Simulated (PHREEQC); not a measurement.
Part of a PHREEQC output (Pitzer model, pitzer.dat) (species under 1e-09 mol/kgw left out):

```
Initial solution 1.

-----------------------------Solution composition------------------------------

	Elements           Molality       Moles

	Ca                9.090e-03   9.090e-03
	Cl                1.140e-02   1.140e-02  Charge balance
	K                 1.540e-05   1.540e-05
	Mg                1.010e-02   1.010e-02
	Na                9.550e-02   9.550e-02
	S(6)              6.680e-02   6.680e-02

----------------------------Description of solution----------------------------

                                       pH  =   2.430
                                       pe  =   4.000
    Specific Conductance (µS/cm,  20°C)  = 11961
                        Density (g/cm³)  =   1.00688
                               Volume (L)  =   1.00274
                        Activity of water  =   0.997
                 Ionic strength (mol/kgw)  =   2.196e-01
                       Mass of water (kg)  =   1.000e+00
                 Total alkalinity (eq/kg)  =  -1.111e-02
                       Temperature (°C)  =  20.00
                  Electrical balance (eq)  =  -5.803e-11
 Percent error, 100*(Cat-|An|)/(Cat+|An|)  =  -0.00
                               Iterations  =  13
                         Gamma iterations  =   4
                      Osmotic coefficient  =   0.78895
                         Density of water  =   0.99820
                                  Total H  = 1.110235e+02
                                  Total O  = 5.577342e+01

----------------------------Distribution of species----------------------------

                                                    MacInnes  MacInnes
                                MacInnes       Log       Log       Log    mole V
   Species          Molality    Activity  Molality  Activity     Gamma  cm³/mol

   H+              5.406e-03   3.715e-03    -2.267    -2.430    -0.163      0.00
   H2O             5.551e+01   9.972e-01     1.744    -0.001     0.000     18.05
Ca            9.090e-03
   Ca+2            9.090e-03   1.622e-03    -2.041    -2.790    -0.748    -17.29
Cl            1.140e-02
   Cl-             1.140e-02   8.098e-03    -1.943    -2.092    -0.149     18.30
K             1.540e-05
   K+              1.540e-05   1.085e-05    -4.812    -4.965    -0.152      9.18
Mg            1.010e-02
   Mg+2            1.010e-02   2.206e-03    -1.996    -2.656    -0.661    -20.74
Na            9.550e-02
   Na+             9.550e-02   6.882e-02    -1.020    -1.162    -0.142     -1.17
S(6)          6.680e-02
   SO4-2           6.110e-02   1.337e-02    -1.214    -1.874    -0.660     15.97
   HSO4-           5.700e-03   4.124e-03    -2.244    -2.385    -0.141     40.29

------------------------------Saturation indices-------------------------------

  Phase               SI** log IAP   log K(293 K,   1 atm)

  Arcanite         -9.85    -11.80   -1.95  K2SO4
  Bischofite      -11.50     -6.85    4.65  MgCl2:6H2O
  Brucite         -15.19    -26.13  -10.94  Mg(OH)2
  Carnallite      -18.31    -13.90    4.40  KMgCl3:6H2O
  Epsomite         -2.65     -4.54   -1.89  MgSO4:7H2O
  Glaserite       -15.93    -19.80   -3.88  NaK3(SO4)2
  Glauberite       -3.55     -8.86   -5.31  Na2Ca(SO4)2
  Goergeyite       -5.47    -35.12  -29.66  K2Ca5(SO4)6H2O
  Gypsum           -0.07     -4.67   -4.60  CaSO4:2H2O
  H2O(g)           -1.63     -0.00    1.63  H2O
  Halite           -4.82     -3.25    1.57  NaCl
  Hexahydrite      -2.98     -4.54   -1.55  MgSO4:6H2O
  Kainite         -11.40    -11.59   -0.19  KMgClSO4:3H2O
  Kieserite        -4.35     -4.53   -0.18  MgSO4:H2O
  Leonhardite      -3.65     -4.54   -0.89  MgSO4:4H2O
  Leonite         -12.36    -16.34   -3.98  K2Mg(SO4)2:4H2O
  MgCl2_2H2O      -21.82     -6.84   14.98  MgCl2:2H2O
  MgCl2_4H2O      -13.92     -6.84    7.08  MgCl2:4H2O
  Mirabilite       -2.75     -4.21   -1.46  Na2SO4:10H2O
  Misenite        -56.61    -67.41  -10.81  K8H6(SO4)7
  Pentahydrite     -3.25     -4.54   -1.28  MgSO4:5H2O
  Polyhalite      -11.92    -25.66  -13.74  K2MgCa2(SO4)4:2H2O
  Portlandite     -21.07    -26.26   -5.19  Ca(OH)2
  Schoenite       -12.01    -16.34   -4.33  K2Mg(SO4)2:6H2O
  Sylvite          -7.90     -7.06    0.84  KCl
  Syngenite       -10.14    -16.47   -6.33  K2Ca(SO4)2:H2O
  Thenardite       -3.92     -4.20   -0.28  Na2SO4

**For a gas, SI = log10(fugacity). Fugacity = pressure * phi / 1 atm.
  For ideal gases, phi = 1.
```

Problem. What share of the S does its main species hold, and what mean charge does dissolved S carry?

Solution. SO4-2 holds 91 % of the S; over all its species the charge per S is -1.91.

This is a speciation only: nothing precipitates in the calculation. Complexes and solids missing from the database can't appear. Rows of some solids may be left out of the saturation table. The pe isn't typed and stays at its default of 4, so the indices of metals, sulfur and redox gases mean little.
